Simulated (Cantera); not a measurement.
An adiabatic, constant-pressure homogeneous reactor starts with 4.79 % C2H4, 20.0 % O2, 75.2 % N2, at 1275 K and 5.00 bar.

Detailed kinetics in Cantera: GRI-Mech 3.0 (53 species, 325 reactions). GRI-Mech 3.0 was tuned for natural gas; its chemistry of ethylene as a main component is partial and can be far from experiment.

**Question.** Predict: time of steepest temperature rise; temperature at 8.00 s; equilibrium temperature; x(O2) at 8.00 s; x(H) at 8.00 s; x(HO2) at 8.00 s; x(HCO) at 8.00 s.

**Answer.** 
- time of steepest temperature rise: 0.124 ms
- temperature at 8.00 s: 2663 K
- equilibrium temperature: 2663 K
- x(O2) at 8.00 s: 0.0519 (gas-phase equilibrium 0.0519)
- x(H) at 8.00 s: 0.00103 (gas-phase equilibrium 0.00103)
- x(HO2) at 8.00 s: 1.04e-5 (gas-phase equilibrium 1.04e-5)
- x(HCO) at 8.00 s: 7.74e-9 (gas-phase equilibrium 7.74e-9)
